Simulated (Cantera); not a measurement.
Standard-state values (1 bar) from the NASA 1993 polynomials, evaluated with Cantera. Values are per mole of reaction as written; species without (g) are pure solids or liquids, kept so even where they would boil at 1 bar.

3 ZrO₂(g) = 3 Zr + 2 O₃(g), with ΔH° = 1142.2 kJ and ΔS° = -226.5 J/K at 300 K.

Task: How far is the shortcut ΔG° ≈ ΔH°(300 K) − T·ΔS°(300 K) from the full temperature-dependent value at 625, 650, 675, 700, 725 K?

Result: 
```tsv
T (K)	shortcut (kJ)	full (kJ)	difference (kJ)	difference in log10 K
625	1283.8	1281.4	2.3	-0.19
650	1289.4	1286.7	2.7	-0.22
675	1295.1	1292.0	3.1	-0.24
700	1300.7	1297.3	3.4	-0.26
725	1306.4	1302.5	3.9	-0.28
```
The shortcut ignores the heat-capacity change of the reaction.
